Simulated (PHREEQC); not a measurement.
Predominance of Mn at 25 °C: total Mn 0.001 mol/kgw, F 0.00045, in an inert sodium salt; pH is set by adding NaOH or an inert acid, and the ionic strength runs from 0.11 to 0.25 mol/kgw over the map. No CO2 enters from the air. The second axis is pe, inside the stability field of water, with full redox equilibrium. Only these solids could form: Pyrochroite, Pyrolusite, Manganite, Hausmannite, Bixbyite.  Each point names the form that holds most of the Mn.

The numbers come from PHREEQC with the ion-association model, wateq4f.dat.

Question: Which form predominates at each of these points? (1) pH 12, pe -1 (Eh -0.06 V); (2) pH 4, pe 2 (Eh 0.12 V); (3) pH 2, pe 0.5 (Eh 0.03 V); (4) pH 12, pe -2.5 (Eh -0.15 V); (5) pH 12, pe -10 (Eh -0.59 V).

Answer: (1) Hausmannite (solid); (2) Mn+2; (3) Mn+2; (4) Hausmannite (solid); (5) Pyrochroite (solid).

Phases and species missing from the database can't appear, and slow reactions may keep a real system off this map.
